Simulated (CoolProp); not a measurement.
A simple Rankine cycle with CF3OCH3 (HFE-143m): condensing at 322.15 K, boiler at 2.65 MPa, turbine inlet 376.9 K, turbine efficiency 0.9, pump efficiency 0.8, no recuperator. Each further row changes one setting.

Computed with CoolProp (reference Helmholtz-energy equation of state, Akasaka 2012).

```tsv
case	thermal efficiency (%)	net work (kJ/kg)	heat in (kJ/kg)	turbine exit temperature (K)	volume ratio over the turbine
as stated	8.1	…	191	338.9	2.69
turbine inlet 396.9 K	8.2	18.0	220	361.7	2.56
condensing temperature 314.15 K	9.6	19.4	…	…	3.33
boiler pressure 1.85 MPa	5.2	10.8	207	357.0	1.74
turbine efficiency 0.8	…	13.5	191	340.6	2.72
```

Complete the blanks.


- as stated, net work (kJ/kg): 15.4
- condensing temperature 314.15 K, heat in (kJ/kg): 203
- condensing temperature 314.15 K, turbine exit temperature (K): 331.7
- turbine efficiency 0.8, thermal efficiency (%): 7.1
